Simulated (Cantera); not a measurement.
A closed system holds: 1 mol Si, 0.037 mol CO2, 3.4 mol N2, 0.11 mol O2.

Equilibrium computed with Cantera from the NASA thermochemical tables; the gas is ideal and each condensed phase is pure. Candidate condensed phases: C, Si, SiC, SiO2, Si2N2O, Si3N4; 34 gas species. N2 is the only nitrogen source here; it is nearly inert below about 1500 K, so the nitride shown seldom forms there in practice. Mutual solubility and eutectic melting of coexisting phases are not modelled. Kinetics and transport are ignored.

### Question
What condenses at these points (T in °C, P in Pa): (1275, 2.5); (1350, 0.10); (1325, 63); (1375, 0.50); (1400, 0.10); (1350, 200000); (1400, 1000000); (1200, 63)?

### Answer
```csv
T (°C),P in Pa,condensed phases,Si condensed (%)
1275,2.5,Si + SiC,71.0
1350,0.10,SiC,2.3
1325,63,SiC + Si2N2O + Si3N4,97.1
1375,0.50,Si + SiC,51.3
1400,0.10,gas only,0.0
1350,200000,C + Si2N2O + Si3N4,100.0
1400,1000000,C + Si2N2O + Si3N4,100.0
1200,63,SiC + Si2N2O + Si3N4,99.9
```
